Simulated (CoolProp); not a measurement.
The fluid at 293.15 K and 0.0377 MPa expands adiabatically to 0.01 MPa with isentropic efficiency 0.7. The same conditions are run with several fluids, on thermodynamics alone (safety and materials aside).

Values from CoolProp's reference Helmholtz-energy equation of state of each fluid (R236FA: Pan 2012; R1336mzz(E): Akasaka 2023; C3F8 (R218): Lemmon 2006; nitrous oxide: Lemmon 2006; CF3OCH3 (HFE-143m): Akasaka 2012).

Question: Rank R236FA, R1336mzz(E), C3F8 (R218), nitrous oxide, CF3OCH3 (HFE-143m) by work (kJ/kg), highest first.

Answer: nitrous oxide (44.4), CF3OCH3 (HFE-143m) (21.1), R236FA (14.1), R1336mzz(E) (13.1), C3F8 (R218) (11.5)

```
fluid               final temperature (K)  final density (kg/m³)
------------------  ---------------------  ---------------------
R236FA                              274.8                  0.668
R1336mzz(E)                         276.1                  0.718
C3F8 (R218)                         277.8                  0.816
nitrous oxide                       240.2                  0.221
CF3OCH3 (HFE-143m)                  268.5                  0.450
```
